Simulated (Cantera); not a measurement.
An adiabatic, constant-pressure homogeneous reactor starts with C₂H₄ : O₂ : N₂ = 1 : 4.17 : 15.7 (molar parts), at 1725 K and 3000 Torr.

Computed with Cantera and GRI-Mech 3.0 (53 species, 325 reactions). GRI-Mech 3.0 was tuned for natural gas; its chemistry of ethylene as a main component is partial and can be far from experiment.

Problem. Predict: time of steepest temperature rise; temperature at 1.00 s; equilibrium temperature; x(O₂) at 1.00 s; x(HCO) at 1.00 s; x(NO) at 1.00 s.

Solution. 
- time of steepest temperature rise: 4.77 µs
- temperature at 1.00 s: 2868 K
- equilibrium temperature: 2868 K
- x(O₂) at 1.00 s: 0.0536 (gas-phase equilibrium 0.0536)
- x(HCO) at 1.00 s: 3.59e-8 (gas-phase equilibrium 3.59e-8)
- x(NO) at 1.00 s: 0.0196 (gas-phase equilibrium 0.0196)
